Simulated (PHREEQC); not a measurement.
0.5 mol of Quartz (SiO2) is brought to equilibrium with 1 kg of water holding 4.5 mmol/kgw NaCl, at several temperatures. Oxygen is held at 0.21 atm. No CO2 enters from the air. The run lets Quartz precipitate or redissolve, and no other solid.

The numbers come from PHREEQC with the ion-association model, phreeqc.dat.

| T (°C) | pH | dissolved Si (mol/kgw) | H4SiO4 (mol/kgw) |
|---|---|---|---|
| 10 | 7.05 | 6.12e-5 | 6.12e-5 |
| 18 | 6.91 | 8.20e-5 | 8.19e-5 |
| 26 | 6.78 | 0.000108 | 0.000108 |
| 34 | 6.66 | 0.000141 | 0.000140 |
| 42 | 6.55 | 0.000180 | 0.000180 |
| 58 | 6.35 | 0.000286 | 0.000286 |
| 66 | 6.27 | 0.000355 | 0.000355 |
| 74 | 6.18 | 0.000436 | 0.000435 |
| 82 | 6.11 | 0.000530 | 0.000529 |
| 90 | 6.04 | 0.000639 | 0.000638 |

At this temperature some constants are extrapolated from 25 °C, and those without enthalpy data are left unchanged.
